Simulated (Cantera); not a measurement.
A counterflow diffusion flame at 100000 Pa, nozzles 20 mm apart: fuel side C2H6 = 1 (molar parts) at 400 K, oxidiser side O2 : N2 = 0.18 : 0.82 (molar parts) at 550 K, fuel mass flux 1.4 times the oxidiser's; mixture-averaged transport, no radiation.

Detailed kinetics in Cantera: GRI-Mech 3.0 (53 species, 325 reactions). GRI-Mech 3.0 has no aromatics or soot, which form on the fuel side of real flames. The maximum strain rate includes the flame's own expansion and is several times the mean. A flux with no burning solution from the previous one only brackets extinction.

x: mole fraction; the columns are a selection and need not sum to one.

```json
[
 {"oxidiser flux (kg/m²/s)": "0.25", "max strain (1/s)": "233", "mean strain (1/s)": "39.3", "T max (K)": "1975", "peak x OH": "0.00600", "peak x H": "0.00412", "peak x NO": "0.000191", "peak x CO": "0.0501", "peak x C2H2": "0.0336"},
 {"oxidiser flux (kg/m²/s)": "0.36", "max strain (1/s)": "323", "mean strain (1/s)": "56.5", "T max (K)": "1951", "peak x OH": "0.00591", "peak x H": "0.00439", "peak x NO": "0.000173", "peak x CO": "0.0503", "peak x C2H2": "0.0314"},
 {"oxidiser flux (kg/m²/s)": "0.52", "max strain (1/s)": "[?]", "mean strain (1/s)": "81.6", "T max (K)": "1931", "peak x OH": "0.00584", "peak x H": "0.00467", "peak x NO": "[?]", "peak x CO": "0.0507", "peak x C2H2": "0.0294"},
 {"oxidiser flux (kg/m²/s)": "0.75", "max strain (1/s)": "628", "mean strain (1/s)": "118", "T max (K)": "1909", "peak x OH": "0.00569", "peak x H": "0.00490", "peak x NO": "0.000134", "peak x CO": "0.0513", "peak x C2H2": "0.0271"},
 {"oxidiser flux (kg/m²/s)": "1.1", "max strain (1/s)": "888", "mean strain (1/s)": "173", "T max (K)": "1882", "peak x OH": "0.00543", "peak x H": "0.00505", "peak x NO": "0.000108", "peak x CO": "0.0523", "peak x C2H2": "0.0243"},
 {"oxidiser flux (kg/m²/s)": "1.5", "max strain (1/s)": "1180", "mean strain (1/s)": "236", "T max (K)": "1857", "peak x OH": "0.00512", "peak x H": "0.00507", "peak x NO": "8.50e-5", "peak x CO": "0.0535", "peak x C2H2": "0.0217"},
 {"oxidiser flux (kg/m²/s)": "2.2", "max strain (1/s)": "[?]", "mean strain (1/s)": "345", "T max (K)": "1816", "peak x OH": "[?]", "peak x H": "0.00486", "peak x NO": "[?]", "peak x CO": "0.0559", "peak x C2H2": "[?]"},
 {"oxidiser flux (kg/m²/s)": "3.2", "max strain (1/s)": "2310", "mean strain (1/s)": "502", "T max (K)": "1755", "peak x OH": "0.00366", "peak x H": "0.00420", "peak x NO": "2.56e-5", "peak x CO": "0.0590", "peak x C2H2": "0.0122"}
]
```

Q: Some entries are withheld; supply them.

A: 
- 0.52, max strain (1/s): 451
- 0.52, peak x NO: 0.000155
- 2.2, max strain (1/s): 1660
- 2.2, peak x OH: 0.00456
- 2.2, peak x NO: 5.51e-5
- 2.2, peak x C2H2: 0.0176
